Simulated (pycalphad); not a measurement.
CALPHAD calculation (pycalphad, COST 507 light-alloy database (1999)), 1 atm. No gas phase is included, though pure Mg would boil below 1650 K. The data set is of 1999 and partly superseded. Diffusion is slow at the low end, where real alloys seldom reach equilibrium.

Molar enthalpy of Mg-0.28Cu-0.7Si (at.%) in equilibrium (SER reference):

| T (K) | H (kJ/mol) | phases |
|---|---|---|
| 1650 | 50.93 | liquid |
| 1575 | 48.36 | liquid |
| 1500 | 45.79 | liquid |
| 1425 | 43.22 | liquid |
| 1350 | 40.65 | liquid |
| 1275 | 38.08 | liquid |
| 1200 | 35.51 | liquid |
| 1125 | 32.95 | liquid |
| 1050 | 30.38 | liquid |
| 975 | 27.81 | liquid |
| 950 | 26.95 | liquid |
| 925 | 26.10 | liquid |
| 900 | 18.06 | hcp + liquid + MG2SI |
| 825 | 14.34 | hcp + liquid + MG2SI |
| 750 | 11.84 | hcp + MG2SI + CUMG2 |
| 725 | 11.09 | hcp + MG2SI + CUMG2 |
| 675 | 9.62 | hcp + MG2SI + CUMG2 |
| 600 | 7.48 | hcp + MG2SI + CUMG2 |
| 525 | 5.40 | hcp + MG2SI + CUMG2 |
| 450 | 3.38 | hcp + MG2SI + CUMG2 |
| 375 | 1.41 | hcp + MG2SI + CUMG2 |

Cooling from 925 K to 750 K, across the freezing range, releases 14.3 kJ/mol, or 583 J/g. The slope is 34 J/(mol K) in the liquid and 30 J/(mol K) just below the solidus, where it includes any heat of precipitation. Liquidus 915 K, solidus 752 K. Changes were sought between steps of 25 K, so a narrower field can be missed.

Database names, with the compositions (at.%) that they take in these runs: MG2SI: Mg 67 Si 33; CUMG2: Mg 67 Cu 33.
